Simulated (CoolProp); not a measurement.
The fluid at 293.15 K and 0.0118 MPa expands adiabatically to 0.00137 MPa with isentropic efficiency 0.9. The same conditions are run with several fluids, on thermodynamics alone (safety and materials aside).

Model: reference Helmholtz-energy equation of state of each fluid (R365MFC: Lemmon 2016; the fluoroketone C6F12O (FK-5-1-12): McLinden 2015; R1336mzz(Z): McLinden 2020; acetone: Lemmon 2006; propane: Lemmon 2009), in CoolProp.

**Question.** Rank R365MFC, the fluoroketone C6F12O (FK-5-1-12), R1336mzz(Z), acetone, propane by work (kJ/kg), highest first.

**Answer.** propane (94.0), acetone (71.8), R365MFC (29.8), R1336mzz(Z) (26.8), the fluoroketone C6F12O (FK-5-1-12) (14.4)

```csv
fluid,final temperature (K),final phase,final density (kg/m³)
R365MFC,261.1,gas,0.0936
the fluoroketone C6F12O (FK-5-1-12),275.9,gas,0.189
R1336mzz(Z),258.8,gas,0.105
acetone,241.9,"two-phase, vapour fraction 0.980",0.0405
propane,230.6,gas,0.0315
```
